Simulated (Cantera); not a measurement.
Mixture: C₂H₄ : O₂ : N₂ = 1 : 1.67 : 6.27 (molar parts), at 100000 Pa, adiabatic and at constant volume. Ignition delay is the time to a rise of 400 K.

Detailed kinetics in Cantera: GRI-Mech 3.0 (53 species, 325 reactions). GRI-Mech 3.0 was tuned for natural gas; its chemistry of ethylene as a main component is partial and can be far from experiment. Where the delays flatten at high temperature, the 400 K rule measures the pace of heat release, not the induction time.

Question: What does this change do: N2 6.27 to 8.9 parts?

Answer: 
```
quantity                                               before      after
--------------------------------------------------  ---------  ---------
delay at 1275 K                                      0.135 ms   0.151 ms
delay at 1425 K                                       38.1 µs    45.4 µs
delay at 1575 K                                       19.2 µs    23.4 µs
delay at 1725 K                                       11.8 µs    14.6 µs
delay at 1875 K                                       8.05 µs    10.0 µs
apparent activation energy between 1725 and 1875 K  69 kJ/mol  68 kJ/mol
```
